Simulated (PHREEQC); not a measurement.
1.3 g of hydrous ferric oxide (600 m²/g; 0.2 weak and 0.005 strong sites per Fe, Dzombak-Morel constants, diffuse double layer) in 1 kg of water with 0.01 mol/kgw of an inert sodium salt and 0.029 mmol/kgw CuCl2 and 0.028 mmol/kgw BaCl2, at 25 °C; the pH is set by adding NaOH or the inert anion's acid. O2 is buffered at 0.21 atm. The system is closed to CO2. Nothing may precipitate in this run.

Base run: PHREEQC, ion-association model, wateq4f.dat. Each further column changes one thing. The table gives Ba sorbed (%).

| pH | base | no electrostatic term (-no_edl) | background salt from 0.01 to 0.001 mol/kgw | oxide from 1.3 to 6.5 g/kgw |
|---|---|---|---|---|
| 3 | 0.0 | 0.1 | 0.0 | 0.0 |
| 4.33 | 0.0 | 1.2 | 0.0 | 0.0 |
| 5.67 | 0.0 | 17.0 | 0.0 | 0.3 |
| 7 | 5.7 | [?] | 5.7 | [?] |
| 8.33 | 89.8 | 81.5 | 92.0 | 99.1 |
| 9.67 | 100.0 | [?] | 100.0 | 100.0 |
| 11 | 100.0 | 16.8 | 100.0 | 100.0 |

Question: Some entries are withheld; supply them.

Answer: 
- 7, no electrostatic term (-no_edl): 68.4
- 7, oxide from 1.3 to 6.5 g/kgw: 30.1
- 9.67, no electrostatic term (-no_edl): 54.5

The database's constant for dissolved Cu(OH)2 is higher than later reviews accept. The oxide is taken as insoluble; below pH 4 it would dissolve. In at least one series the solution becomes supersaturated in solids that the run did not let form, among them Tenorite.
